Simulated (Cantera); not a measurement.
Feed: 1 mol SiC, a varied amount of CO₂, 750 mol N₂, held at 2125 K and 1350 Torr.

Equilibrium computed with Cantera from the NASA thermochemical tables; the gas is ideal and each condensed phase is pure. Candidate condensed phases: C, Si, SiC, SiO₂, Si₂N₂O, Si₃N₄; 34 gas species. The tables' values for SiN are old estimates; treat these amounts as uncertain. Rates play no part.

x: gas mole fraction; n: condensed amount in mol.

| n(CO₂) (mol) | x N₂ | x CO | x SiO | x Si | x SiN | x Si₂N | x Si₂C | n SiC(s) |
|---|---|---|---|---|---|---|---|---|
| 0.03 | 1.000 | 7.40e-5 | ___ | 2.11e-5 | 5.56e-6 | 1.43e-6 | 9.47e-7 | 0.972 |
| 0.043 | 1.000 | 0.000103 | ___ | 2.47e-5 | 6.51e-6 | 1.96e-6 | 1.11e-6 | 0.963 |
| 0.061 | 1.000 | 0.000142 | ___ | 2.80e-5 | 7.40e-6 | 2.53e-6 | 1.26e-6 | 0.952 |
| 0.087 | 1.000 | 0.000197 | ___ | 3.12e-5 | 8.22e-6 | 3.12e-6 | 1.40e-6 | 0.937 |
| 0.12 | 1.000 | 0.000265 | ___ | 3.36e-5 | 8.86e-6 | 3.63e-6 | 1.51e-6 | 0.919 |
| 0.18 | 0.999 | 0.000387 | ___ | 3.61e-5 | 9.52e-6 | 4.19e-6 | 1.62e-6 | 0.887 |
| 0.25 | 0.999 | 0.000529 | ___ | 3.77e-5 | 9.94e-6 | 4.57e-6 | 1.69e-6 | 0.851 |
| 0.35 | 0.999 | 0.000729 | ___ | 3.90e-5 | 1.03e-5 | 4.88e-6 | 1.75e-6 | 0.800 |
| 0.5 | 0.999 | 0.00103 | ___ | 4.00e-5 | 1.05e-5 | 5.14e-6 | 1.80e-6 | 0.724 |
| 0.71 | 0.998 | 0.00145 | ___ | 4.07e-5 | 1.07e-5 | 5.33e-6 | 1.83e-6 | 0.619 |
| 1 | 0.997 | 0.00203 | ___ | 4.13e-5 | 1.09e-5 | 5.47e-6 | 1.85e-6 | 0.474 |
| 1.4 | 0.996 | 0.00282 | ___ | 4.16e-5 | 1.10e-5 | 5.57e-6 | 1.87e-6 | 0.273 |
| 2 | 0.995 | 0.00398 | ___ | 2.73e-7 | 7.19e-8 | 2.39e-10 | <1e-12 | 0 |

Question: Complete the blanks.

Answer: 
- 0.03, x SiO: 6.02e-6
- 0.043, x SiO: 1.15e-5
- 0.061, x SiO: 2.05e-5
- 0.087, x SiO: 3.50e-5
- 0.12, x SiO: 5.48e-5
- 0.18, x SiO: 9.25e-5
- 0.25, x SiO: 0.000138
- 0.35, x SiO: 0.000203
- 0.5, x SiO: 0.000302
- 0.71, x SiO: 0.000441
- 1, x SiO: 0.000633
- 1.4, x SiO: 0.000897
- 2, x SiO: 0.00133
